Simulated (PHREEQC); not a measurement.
## Alkaline etch or developer: an equilibrium model

Dissolve 0.23 mol TMAH and 0.018 mol K3PO4 per kg of water at 15 °C. Closed to the air; pH follows from the charge balance.

Model: ion-association model, phreeqc.dat, run in PHREEQC.

Each row changes one thing in this solution. Precipitation was switched off in this run.

```tsv
case	pH	ionic strength (mol/kgw)
as made	13.53	0.338
K3PO4 replaced by KH2PO4 at the same molality	13.47	…
K3PO4 replaced by K2HPO4 at the same molality	13.50	…
K3PO4 replaced by KHCO3 at the same molality	13.51	0.266
K3PO4 from 0.018 to 0.036 mol/kgw	13.52	…
TMAH replaced by (CH3)4NCl at the same molality	11.92	…
```

Problem. Complete the blanks.

Solution. 
- K3PO4 replaced by KH2PO4 at the same molality, ionic strength (mol/kgw): 0.301
- K3PO4 replaced by K2HPO4 at the same molality, ionic strength (mol/kgw): 0.320
- K3PO4 from 0.018 to 0.036 mol/kgw, ionic strength (mol/kgw): 0.445
- TMAH replaced by (CH3)4NCl at the same molality, ionic strength (mol/kgw): 0.327

(CH3)4N+ isn't in the database: it is added as a free cation with an ion size of 4 Å.
